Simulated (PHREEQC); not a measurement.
Solution (25 °C): 4.1 mmol/kgw FeCl3, 32 mmol/kgw MgSO4, 1.8 mmol/kgw NaHCO3 and 35 mmol/kgw NaCl. Closed to the air; pH follows from the charge balance.

The numbers come from PHREEQC with the ion-association model, phreeqc.dat.

Give the saturation index SI = log(IAP/K) of Fe(OH)3(a) (Fe(OH)3), Goethite (FeOOH), Hematite (Fe2O3), Halite (NaCl), before anything precipitates. Which could form?

Fe(OH)3(a) +0.66; Goethite +6.55; Hematite +15.11; Halite -4.58. Supersaturated: Fe(OH)3(a), Goethite, Hematite. (pH 3.42.)
